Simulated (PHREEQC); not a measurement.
0.57 mol of Pyrite (FeS2) reacts with 1 kg of water holding 0.0027 mol HCl at 25 °C by the database's rate law, with log area -0.1 (m² per mol), exponents 0.67, 0.5 (O2) and -0.11 (H+). O2 is buffered at 0.21 atm. CO2 from the air is kept out. Nothing may precipitate in this run.

Base run: PHREEQC, ion-association model, phreeqc.dat. Each further column changes one thing. The table gives dissolved Fe (mol/kgw).

```json
[
 {"time (s)": "2000", "base": "1.83e-7", "surface area ten times larger": "1.83e-6"},
 {"time (s)": "3170", "base": "2.90e-7", "surface area ten times larger": "2.90e-6"},
 {"time (s)": "7960", "base": "7.29e-7", "surface area ten times larger": "7.29e-6"},
 {"time (s)": "12600", "base": "1.15e-6", "surface area ten times larger": "1.15e-5"},
 {"time (s)": "20000", "base": "1.83e-6", "surface area ten times larger": "1.83e-5"},
 {"time (s)": "50200", "base": "4.60e-6", "surface area ten times larger": "4.59e-5"},
 {"time (s)": "79600", "base": "7.29e-6", "surface area ten times larger": "7.28e-5"},
 {"time (s)": "200000", "base": "1.83e-5", "surface area ten times larger": "0.000182"},
 {"time (s)": "317000", "base": "2.90e-5", "surface area ten times larger": "0.000288"},
 {"time (s)": "502000", "base": "4.59e-5", "surface area ten times larger": "0.000455"},
 {"time (s)": "1260000", "base": "0.000115", "surface area ten times larger": "0.00113"},
 {"time (s)": "2000000", "base": "0.000182", "surface area ten times larger": "0.00178"}
]
```
